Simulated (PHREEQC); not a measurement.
Consider water at 25 °C with 0.054 mol HF, 0.00034 mol H2SiF6 and 7.9e-05 mol H3PO4 per kg of water. It is in equilibrium with CO2 at log p = -2 (atm). Otherwise closed; pH follows from the charge balance.

All values are PHREEQC results (ion-association model, phreeqc.dat), not measurements.

* **pH**: 2.19
* **ionic strength**: 0.00733 mol/kgw
* **total alkalinity**: -56.1 meq/kg

```
species  molality  activity   log γ
-------  --------  --------  ------
HF         0.0468    0.0469   0.001
H+        0.00699   0.00645  -0.035
F-        0.00531   0.00485  -0.040
HF2-     0.000953  0.000871  -0.039
SiF6-2   0.000340  0.000239  -0.153
CO2      0.000340  0.000340   0.001
H2PO4-    4.23e-5   3.87e-5  -0.038
```

No solid was allowed to form. SiF6-2 is the database's only silicon fluoride.
